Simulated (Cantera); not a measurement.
Source: NASA polynomial tables (part measured, part estimated), evaluated in Cantera. Values are per mole of reaction as written; species without (g) are pure solids or liquids, kept so even where they would boil at 1 bar.

### Question
Between 500 and 1850 K, where is each reaction favourable under standard conditions?
- 2 O3(g) + 6 KCl(g) + 6 H(g) ⇌ 6 KOH + 3 Cl2(g)

### Answer
- 2 O3(g) + 6 KCl(g) + 6 H(g) ⇌ 6 KOH + 3 Cl2(g): ΔG° is -2128 kJ at 500 K and -569 kJ at 1850 K; it stays negative (K > 1). ΔH° is -2551 kJ and ΔS° -1071 J/K at 1850 K.
